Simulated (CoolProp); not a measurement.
A single-stage vapour-compression cycle with R1234ze(E): evaporating at 296.15 K (dew point), condensing at 327.15 K (bubble point), superheat 5 K, subcooling 5 K, compressor efficiency 0.8, no pressure losses. Each further row changes one setting.

Model: reference Helmholtz-energy equation of state, Thol 2016, in CoolProp.

```
case                              cooling COP  pressure ratio  discharge temperature (K)  refrigerating effect (kJ/kg)  volumetric capacity (kJ/m³)
--------------------------------  -----------  --------------  -------------------------  ----------------------------  ---------------------------
as stated                                6.61            2.35                      333.8                           136                         3290
evaporating temperature 301.15 K         8.21            2.02                      333.4                           ___                         3910
condensing temperature 322.15 K          8.15            2.07                      328.6                           143                         3470
subcooling 10 K                          6.97            2.35                      333.8                           ___                         3470
superheat 15 K                            ___            2.35                      343.5                           146                         3360
compressor efficiency 0.7                5.78            2.35                      336.4                           136                         3290
```

Complete the blanks.


- evaporating temperature 301.15 K, refrigerating effect (kJ/kg): 139
- subcooling 10 K, refrigerating effect (kJ/kg): 144
- superheat 15 K, cooling COP: 6.71
